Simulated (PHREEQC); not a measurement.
A PHREEQC input (ion-association model, wateq4f.dat):

```
SOLUTION 1
  temp 79
  units mg/L
  pH 6.25
  pe 10.8
  Na 0.554
  K 0.0169
  Ca 0.278
  Mg 0.0174
  Cl 0.404
  S(6) 0.0597 as S
  Alkalinity 1.78 as HCO3
  Pb 0.00221
  Ba 0.0558
  O(0) 0.000193
  Sr 0.00455
  Li 8.24e-05
END
USE solution 1
EQUILIBRIUM_PHASES 1
  CO2(g) -2.5 10
END
```

The run finishes without an error or a warning.

Its last state differs from that of the intended input:

| quantity | as run | intended |
|---|---|---|
| ionic strength (mol/kgw) | 5.31e-5 | 5.07e-5 |
| CaSO4 (mol/kgw) | 3.65e-9 | 1.22e-9 |
| MgSO4 (mol/kgw) | 9.35e-10 | 3.13e-10 |
| HSO4- (mol/kgw) | 4.48e-10 | 1.50e-10 |
| BaSO4 (mol/kgw) | 3.50e-10 | 1.17e-10 |
| SI of Pb(OH)2 (Pb(OH)2) | -2.23 | -2.22 |
| SI of Barite (BaSO4) | -2.62 | -3.10 |

One thing in the input isn't as intended. What explains the difference?

Several could match; the one computed here: The fault: sulfate typed 'as S' though the number is for SO4. The line should read `as SO4` where the input has `as S`.
